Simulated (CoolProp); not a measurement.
A single-stage vapour-compression cycle with the fluid: evaporating at 222.15 K (dew point), condensing at 265.15 K (bubble point), superheat 0 K, subcooling 2 K, compressor efficiency 0.6, no pressure losses. The same conditions are run with several fluids, on thermodynamics alone (safety and materials aside).

The numbers come from the reference Helmholtz-energy equation of state of each fluid (chlorine: Thol 2021; C3F8 (R218): Lemmon 2006; R1234yf: Lemmon 2022; CH3F (R41): Lemmon 2006; R142b: Lemmon 2006; fluoroethane (R161): Wu 2012) in CoolProp.

Problem. Rank chlorine, C3F8 (R218), R1234yf, CH3F (R41), R142b, fluoroethane (R161) by cooling COP, highest first.

Solution. R142b (2.71), fluoroethane (R161) (2.67), R1234yf (2.61), chlorine (2.59), CH3F (R41) (2.48), C3F8 (R218) (2.36)

```tsv
fluid	pressure ratio	discharge temperature (K)	refrigerating effect (kJ/kg)	volumetric capacity (kJ/m³)
chlorine	6.27	429.4	258	450
C3F8 (R218)	6.25	269.2	69.5	371
R1234yf	6.77	293.0	142	316
CH3F (R41)	4.37	354.3	353	2680
R142b	8.37	317.1	197	137
fluoroethane (R161)	6.36	338.2	357	496
```
